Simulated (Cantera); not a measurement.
Cantera run:

```python
import numpy as np
import cantera as ct

gas_names = """
    C2H4 O3 CH3
""".split()
cond_names = """
    MgO2H2(s) Mg(cr) Mg(L)
""".split()


# ... load() reads the species with a 1 bar reference pressure and builds the phases ...
species = {s.name: s for s in load("nasa_gas.yaml", gas_names) + load("nasa_condensed.yaml", cond_names)}
# Each term lists the table entries of one substance; the one whose range holds T is used.
reactions = {
    '3 C2H4(g) + 3 Mg(OH)2 = 3 Mg + 2 O3(g) + 6 CH3(g)':
        [(-3, ['C2H4']), (-3, ['MgO2H2(s)']), (3, ['Mg(cr)', 'Mg(L)']), (2, ['O3']), (6, ['CH3'])],
}


def pick(names, T):
    return next(species[n] for n in names if species[n].thermo.min_temp <= T <= species[n].thermo.max_temp)


results = []
for label, terms in reactions.items():
    print(label)
    print("     T/K   dH/kJ  dS/(J/K)   dG/kJ   log10 K")
    for T in [700, 750, 800, 850, 900, 950]:
        used = [(nu, pick(names, T)) for nu, names in terms]
        dH = sum(nu * s.thermo.h(T) for nu, s in used) / 1e6
        dS = sum(nu * s.thermo.s(T) for nu, s in used) / 1e3
        dG = dH - T * dS / 1e3
        logK = -dG * 1e6 / (ct.gas_constant * T * np.log(10))
        results.append((label, T, dH, dS, dG, logK, [s.name for _, s in used]))
        print(f"{T:8g} {dH:8.1f} {dS:8.1f} {dG:8.1f} {logK:8.2f}")
```

Output:

```
3 C2H4(g) + 3 Mg(OH)2 = 3 Mg + 2 O3(g) + 6 CH3(g)
     T/K   dH/kJ  dS/(J/K)   dG/kJ   log10 K
     700   3768.7    869.6   3160.0  -235.80
     750   3765.7    865.5   3116.6  -217.05
     800   3762.7    861.6   3073.4  -200.67
     850   3759.7    857.9   3030.4  -186.22
     900   3756.6    854.4   2987.6  -173.39
     950   3778.9    878.6   2944.2  -161.88
```

Source: NASA polynomial tables (part measured, part estimated), evaluated in Cantera. Condensed species are held in their standard states even where they would react or evaporate.
